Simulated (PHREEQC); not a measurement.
Solution (25 °C): 0.041 mol H2SO4 per kg of water. Closed to the air; pH follows from the charge balance.

Computed with PHREEQC (ion-association model, phreeqc.dat).

Each row changes one thing in this solution. No solid was allowed to form.

| case | pH | ionic strength (mol/kgw) | HSO4- (mol/kgw) | SO4-2 (mol/kgw) |
|---|---|---|---|---|
| as made | 1.35 | 0.0658 | 0.0286 | 0.0124 |
| diluted 10-fold with water | 2.20 | 0.00973 | 0.00128 | 0.00281 |
| H2SO4 replaced by KHSO4 at the same molality | 1.73 | 0.0816 | 0.0186 | 0.0203 |
| diluted 2-fold with water | 1.60 | 0.0372 | 0.0121 | 0.00836 |
| H2SO4 from 0.041 to 0.205 mol/kgw | 0.74 | 0.260 | 0.177 | 0.0277 |
| 0.025 mol/kgw SrBr2 added | 1.32 | 0.129 | 0.0239 | 0.0117 |
| H2SO4 replaced by ZnSO4 at the same molality | 5.62 | 0.0909 | 2.29e-6 | 0.0201 |

Complexes and solids missing from the database can't appear. Some of these states are supersaturated (in Celestite, for instance).
